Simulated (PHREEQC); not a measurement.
NaOH is added in steps, without added water, to 1 kg of water holding 7.9 mmol/kgw HF, 0.068 mmol/kgw (NH4)2SiF6, 3.9 mmol/kgw HBF4 and 13 mmol/kgw HCl, at 25 °C. O2 is buffered at 0.21 atm. CO2 from the air is kept out. Only these solids could form: Quartz, Halite.

Base run: PHREEQC, ion-association model, phreeqc.dat. Each further column changes one thing. The table gives H4SiO4 (mol/kgw).

```tsv
NaOH added (mol)	base	0.015 mol/kgw Na2SO4 added	HBF4 replaced by Na2B4O7 at the same molality	temperature from 25 to 60 °C	no solid may form
0	1.78e-7	8.21e-8	5.39e-5	1.73e-5	1.78e-7
0.0056	1.06e-7	4.95e-8	4.67e-5	1.20e-5	1.06e-7
0.014	3.29e-8	2.04e-8	6.73e-5	3.99e-6	3.29e-8
0.0224	3.99e-8	3.94e-8	5.06e-5	1.86e-6	3.99e-8
0.028	3.38e-7	…	1.80e-5	6.48e-6	3.38e-7
0.0336	5.98e-6	5.52e-6	9.79e-7	4.48e-5	5.98e-6
0.042	3.66e-6	3.63e-6	3.20e-7	1.01e-5	3.66e-6
0.0504	4.43e-7	4.38e-7	1.81e-7	…	4.43e-7
0.056	2.66e-7	…	…	9.79e-7	2.66e-7
```

Problem. Fill in the missing entries.

Solution. 
- 0.028, 0.015 mol/kgw Na2SO4 added: 3.12e-7
- 0.0504, temperature from 25 to 60 °C: 1.59e-6
- 0.056, 0.015 mol/kgw Na2SO4 added: 2.63e-7
- 0.056, HBF4 replaced by Na2B4O7 at the same molality: 1.36e-7

SiF6-2 is the database's only silicon fluoride. Real BF4- forms and hydrolyses slowly; the run takes it at equilibrium. Constants without temperature data keep their 25 °C values here.
